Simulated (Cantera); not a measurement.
A closed system holds: 1 mol C₂H₆, 0.0092 mol O₂, 2.5 mol N₂, at 625 °C and 0.100 bar.

Cantera equilibrium calculation (NASA polynomials, part measured and part estimated; ideal gas, pure solids and liquids). Candidate condensed phases: C, C₆H₆, C₇H₈, C₈H₁₈, H₂O; 136 gas species. Rates play no part.

Base state: H₂ 0.530, N₂ 0.457, CH₄ 0.00899, CO 0.00296, H₂O 0.000396, NH₃ 3.21e-5 (mole fractions); condensed: C(graphite).

### Question
What changes in the equilibrium state with this change: pressure from 0.100 bar to 0.190 bar?

### Answer
```csv
species,before,after
H₂,0.530,0.519
N₂,0.457,0.461
CH₄,0.00899,0.0164
NH₃,3.21e-5,5.94e-5
H₂O,0.000396,0.000672
"C(graphite), mol",1.93,1.90
```
